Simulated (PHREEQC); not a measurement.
PHREEQC input (Pitzer model, pitzer.dat):

```
SOLUTION 1
  temp 40
  units mol/kgw
  pH 7 charge
  Cl 0.0092
  Ba 0.00063
  Li 0.00084
END
```

Output:

```
Initial solution 1.

-----------------------------Solution composition------------------------------

	Elements           Molality       Moles

	Ba                6.300e-04   6.300e-04
	Cl                9.200e-03   9.200e-03
	Li                8.400e-04   8.400e-04

----------------------------Description of solution----------------------------

                                       pH  =   2.193      Charge balance
                                       pe  =   4.000
    Specific Conductance (µS/cm,  40°C)  = 4174
                        Density (g/cm³)  =   0.99248
                               Volume (L)  =   1.00801
                        Activity of water  =   1.000
                 Ionic strength (mol/kgw)  =   9.830e-03
                       Mass of water (kg)  =   1.000e+00
                 Total alkalinity (eq/kg)  =  -7.100e-03
                       Temperature (°C)  =  40.00
                  Electrical balance (eq)  =   1.776e-15
 Percent error, 100*(Cat-|An|)/(Cat+|An|)  =   0.00
                               Iterations  =  13
                         Gamma iterations  =   2
                      Osmotic coefficient  =   0.96438
                         Density of water  =   0.99221
                                  Total H  = 1.110195e+02
                                  Total O  = 5.550622e+01

----------------------------Distribution of species----------------------------

                                                    MacInnes  MacInnes
                                MacInnes       Log       Log       Log    mole V
   Species          Molality    Activity  Molality  Activity     Gamma  cm³/mol

   H+              7.100e-03   6.418e-03    -2.149    -2.193    -0.044      0.00
   OH-             5.109e-12   4.560e-12   -11.292   -11.341    -0.049     -3.70
   H2O             5.551e+01   9.997e-01     1.744    -0.000     0.000     18.16
Ba            6.300e-04
   Ba+2            6.300e-04   4.095e-04    -3.201    -3.388    -0.187    -11.86
Cl            9.200e-03
   Cl-             9.200e-03   8.275e-03    -2.036    -2.082    -0.046     18.36
Li            8.400e-04
   Li+             8.400e-04   7.592e-04    -3.076    -3.120    -0.044     -1.71

------------------------------Saturation indices-------------------------------

  Phase               SI** log IAP   log K(313 K,   1 atm)

  H2O(g)           -1.14     -0.00    1.14  H2O

**For a gas, SI = log10(fugacity). Fugacity = pressure * phi / 1 atm.
  For ideal gases, phi = 1.
```

Precipitation was switched off in this run. Constants without temperature data keep their 25 °C values here. Rows of some solids may be left out of the saturation table. The pe isn't typed and stays at its default of 4, so the indices of metals, sulfur and redox gases mean little. Solids whose constants lack an enthalpy keep their 25 °C log K in the table.
